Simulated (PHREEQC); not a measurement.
PHREEQC input (ion-association model, wateq4f.dat):

```
SOLUTION 1
  temp 90
  units mol/kgw
  pH 7 charge
  Cl 0.0012
  Se(4) 0.064
  Na 0.128
END
```

Output:

```
Initial solution 1.

-----------------------------Solution composition------------------------------

	Elements           Molality       Moles

	Cl                1.200e-03   1.200e-03
	Na                1.280e-01   1.280e-01
	Se(4)             6.400e-02   6.400e-02

----------------------------Description of solution----------------------------

                                       pH  =   9.430      Charge balance
                                       pe  =   4.000
                        Activity of water  =   0.997
                 Ionic strength (mol/kgw)  =   1.893e-01
                       Mass of water (kg)  =   1.000e+00
                 Total alkalinity (eq/kg)  =  -1.200e-03
                       Temperature (°C)  =  90.00
                  Electrical balance (eq)  =  -4.306e-10
 Percent error, 100*(Cat-|An|)/(Cat+|An|)  =  -0.00
                               Iterations  =   7
                                  Total H  = 1.110166e+02
                                  Total O  = 5.569968e+01

----------------------------Distribution of species----------------------------

                                               Log       Log       Log    mole V
   Species          Molality    Activity  Molality  Activity     Gamma  cm³/mol

   OH-             1.464e-03   9.950e-04    -2.834    -3.002    -0.168     (0)
   H+              4.781e-10   3.718e-10    -9.320    -9.430    -0.109      0.00
   H2O             5.551e+01   9.967e-01     1.744    -0.001     0.000     18.66
Cl            1.200e-03
   Cl-             1.200e-03   8.209e-04    -2.921    -3.086    -0.165     (0)
H(0)          1.102e-30
   H2              5.508e-31   5.754e-31   -30.259   -30.240     0.019     (0)
Na            1.280e-01
   Na+             1.280e-01   9.151e-02    -0.893    -1.039    -0.146     (0)
O(0)          3.997e-15
   O2              1.998e-15   2.087e-15   -14.699   -14.680     0.019     (0)
Se(4)         6.400e-02
   SeO3-2          6.134e-02   1.626e-02    -1.212    -1.789    -0.577     (0)
   HSeO3-          2.664e-03   1.911e-03    -2.574    -2.719    -0.144     (0)
   H2SeO3          3.826e-10   3.997e-10    -9.417    -9.398     0.019     (0)

------------------------------Saturation indices-------------------------------

  Phase               SI** log IAP   log K(363 K,   1 atm)

  H2(g)           -26.86    -30.24   -3.38  H2
  H2O(g)           -0.13     -0.00    0.13  H2O
  Halite           -5.83     -4.12    1.70  NaCl
  O2(g)           -11.57    -14.68   -3.11  O2
  SeO2            -12.27    -20.65   -8.38  SeO2

**For a gas, SI = log10(fugacity). Fugacity = pressure * phi / 1 atm.
  For ideal gases, phi = 1.
```

No solid was allowed to form. Away from 25 °C the constants follow the database's enthalpies or fits; those with neither stay at their 25 °C values. Rows of some solids may be left out of the saturation table. The pe isn't typed and stays at its default of 4, so the indices of metals, sulfur and redox gases mean little. Solids whose constants lack an enthalpy keep their 25 °C log K in the table.
